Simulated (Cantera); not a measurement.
Charge: 1 mol Si, 0.49 mol CO2, 1.9 mol N2, equilibrated at 1325 K and 0.160 Pa.

These are equilibrium values from Cantera (NASA tables, ideal gas, pure condensed phases), not measurements of a reactor. Candidate condensed phases: C, Si, SiC, SiO2, Si2N2O, Si3N4; 34 gas species. N2 is the only nitrogen source here; it is nearly inert below about 1500 K, so the nitride shown seldom forms there in practice. Mutual solubility and eutectic melting of coexisting phases are not modelled. Rates play no part.

Base state: N2 0.725, CO 0.216, SiO 0.0589 (mole fractions); condensed: SiC(s) + Si2N2O(s).

Q: What changes in the equilibrium state with this change: 0.58 mol CH4 added?

A: 
```
species         before     after
--------------  ------  --------
N2               0.725     0.468
H2                   0     0.306
CO               0.216     0.155
SiO             0.0589    0.0705
H                    0  0.000715
SiC(s), mol     0.0469     0.482
Si2N2O(s), mol   0.416     0.125
```
Further candidate phases: C6H6, C7H8, C8H18, H2O.

Q: What changes in the equilibrium state with this change: temperature from 1325 K to 1973.15 K?

A: 
```
species          before    after
--------------  -------  -------
N2                0.725    0.560
Si              3.54e-6    0.150
SiO              0.0589    0.145
CO                0.216    0.145
Si2               <1e-9  1.11e-5
SiN             1.14e-8  3.96e-5
SiC(s), mol      0.0469        0
Si2N2O(s), mol    0.416        0
```
The tables' values for SiN are old estimates; treat these amounts as uncertain.
